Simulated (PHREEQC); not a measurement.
Consider water at 25 °C and 100 atm with 0.24 mol ZnSO4 and 0.098 mol Sr(NO3)2 per kg of water. Closed to the air; pH follows from the charge balance.

Computed with PHREEQC (ion-association model, phreeqc.dat).

Precipitation was switched off in this run.

What pH, density does the model give?

pH 5.44; density 1.056 g/cm³.

In which forms is Sr present?

Sr+2 67 %, SrSO4 33 % of the Sr.

Examples of supersaturated solids here: Celestite. Others may be too. The ionic strength is past about 0.7 mol/kgw, beyond the range of this activity model, so the values are rough. Complexes and solids missing from the database can't appear. Under pressure, the constants of complexes without a molar volume in the database are unreliable.
